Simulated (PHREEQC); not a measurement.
Synthetic water in mg/L, 25 °C, pH 4.02, pe 12.9: Na 58.4; K 137; Ca 848; Mg 960; Cl 1100; S(6) as SO4 4520; Br 2.88; Zn 1.72.

Na is adjusted to close the charge balance.
Valence states are taken as typed.

Model: ion-association model, phreeqc.dat, run in PHREEQC.

Problem. Give the saturation index SI = log(IAP/K) of Sylvite (KCl), Gypsum (CaSO4:2H2O), before anything precipitates. Which could form?

Solution. Sylvite -5.14; Gypsum +0.19. Supersaturated: Gypsum. (pH 4.02.)

A positive SI says that a solid can form, not how fast.
